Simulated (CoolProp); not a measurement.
A simple Rankine cycle with R1234ze(E): condensing at 296.15 K, boiler at 2.15 MPa, turbine inlet 361.4 K, turbine efficiency 0.65, pump efficiency 0.8, no recuperator. Each further row changes one setting.

Values from CoolProp's reference Helmholtz-energy equation of state, Thol 2016.

```
case                             thermal efficiency (%)  net work (kJ/kg)  heat in (kJ/kg)  turbine exit temperature (K)  volume ratio over the turbine
-------------------------------  ----------------------  ----------------  ---------------  ----------------------------  -----------------------------
as stated                                           8.4               [?]              203                         314.2                           5.43
turbine inlet 381.4 K                               8.6              19.7              230                         339.1                           5.04
condensing temperature 288.15 K                     9.5              20.2              214                         308.8                           7.01
boiler pressure 1.5 MPa                             [?]              15.0              217                         330.7                           3.40
turbine efficiency 0.55                             7.0               [?]              203                           [?]                           5.50
```

### Question
Fill in the missing entries.

### Answer

- as stated, net work (kJ/kg): 17.1
- boiler pressure 1.5 MPa, thermal efficiency (%): 6.9
- turbine efficiency 0.55, net work (kJ/kg): 14.2
- turbine efficiency 0.55, turbine exit temperature (K): 317.2
